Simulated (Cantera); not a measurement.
Input: 1 mol Al2O3, 0.059 mol HI, 0.92 mol O2, at 74.0 mbar.

These are equilibrium values from Cantera (NASA tables, ideal gas, pure condensed phases), not measurements of a reactor. Candidate condensed phases: Al, AlI3, Al2O3, H2O, I2; 25 gas species. Equilibrium is a limit: real reactors are often held back by kinetics, nucleation or transport. All values below are at 825 °C.

Base state: O2 0.919, I 0.0429, H2O 0.0299, I2 0.00847 (mole fractions); condensed: Al2O3(s).

What changes in the equilibrium state with this change: O2 from 0.92 to 2.3 mol?


| species | before | after |
|---|---|---|
| O2 | 0.919 | 0.965 |
| I | 0.0429 | 0.0209 |
| H2O | 0.0299 | 0.0125 |
| I2 | 0.00847 | 0.00201 |
| Al2O3(s), mol | 1.00 | 1.00 |

What changes in the equilibrium state with this change: HI from 0.059 to 0.015 mol?


```csv
species,before,after
O2,0.919,0.977
I,0.0429,0.0142
H2O,0.0299,0.00800
I2,0.00847,0.000921
"Al2O3(s), mol",1.00,1.00
```
